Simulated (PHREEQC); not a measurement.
PHREEQC input (Pitzer model, pitzer.dat):

```
SOLUTION 1
  temp 25
  units mol/kgw
  pH 7 charge
  S(6) 0.055
  B 0.0031
END
```

Output (species under 1e-12 mol/kgw left out):

```
Initial solution 1.

-----------------------------Solution composition------------------------------

	Elements           Molality       Moles

	B                 3.100e-03   3.100e-03
	S(6)              5.500e-02   5.500e-02

----------------------------Description of solution----------------------------

                                       pH  =   1.240      Charge balance
                                       pe  =   4.000
    Specific Conductance (µS/cm,  25°C)  = 24964
                        Density (g/cm³)  =   1.00071
                               Volume (L)  =   1.00487
                        Activity of water  =   0.998
                 Ionic strength (mol/kgw)  =   9.076e-02
                       Mass of water (kg)  =   1.000e+00
                 Total alkalinity (eq/kg)  =  -1.100e-01
                       Temperature (°C)  =  25.00
                  Electrical balance (eq)  =  -2.972e-12
 Percent error, 100*(Cat-|An|)/(Cat+|An|)  =  -0.00
                               Iterations  =  16
                         Gamma iterations  =   4
                      Osmotic coefficient  =   0.89921
                         Density of water  =   0.99704
                                  Total H  = 1.111317e+02
                                  Total O  = 5.573552e+01

----------------------------Distribution of species----------------------------

                                                    MacInnes  MacInnes
                                MacInnes       Log       Log       Log    mole V
   Species          Molality    Activity  Molality  Activity     Gamma  cm³/mol

   H+              7.288e-02   5.749e-02    -1.137    -1.240    -0.103      0.00
   H2O             5.551e+01   9.979e-01     1.744    -0.001     0.000     18.07
B             3.100e-03
   B(OH)3          3.100e-03   3.102e-03    -2.509    -2.508     0.000     39.23
   B(OH)4-         4.242e-11   3.106e-11   -10.372   -10.508    -0.135     (0)
S(6)          5.500e-02
   HSO4-           3.712e-02   2.960e-02    -1.430    -1.529    -0.098     40.52
   SO4-2           1.788e-02   5.404e-03    -1.748    -2.267    -0.520     15.75

------------------------------Saturation indices-------------------------------

  Phase               SI** log IAP   log K(298 K,   1 atm)

  Boric_acid,s     -2.48     -2.51   -0.03  B(OH)3
  H2O(g)           -1.50     -0.00    1.50  H2O

**For a gas, SI = log10(fugacity). Fugacity = pressure * phi / 1 atm.
  For ideal gases, phi = 1.
```

No solid was allowed to form. Species that the database lacks are ignored. Rows of some solids may be left out of the saturation table. The pe isn't typed and stays at its default of 4, so the indices of metals, sulfur and redox gases mean little.
